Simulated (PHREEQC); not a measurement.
Make-up at 25 °C: 0.0021 mol/kgw NaBr, 0.0072 mol/kgw Na2SO4 and 0.012 mol/kgw NiSO4. Closed to the air; pH follows from the charge balance.

Model: ion-association model, wateq4f.dat, run in PHREEQC.

Give the saturation index SI = log(IAP/K) of Ni(OH)2 (Ni(OH)2), Morenosite (NiSO4:7H2O), Mirabilite (Na2SO4:10H2O), before anything precipitates. Which could form?

Ni(OH)2 -0.75; Morenosite -2.29; Mirabilite -4.84. All of them are undersaturated. (pH 6.26.)

A positive SI says that a solid can form, not how fast.
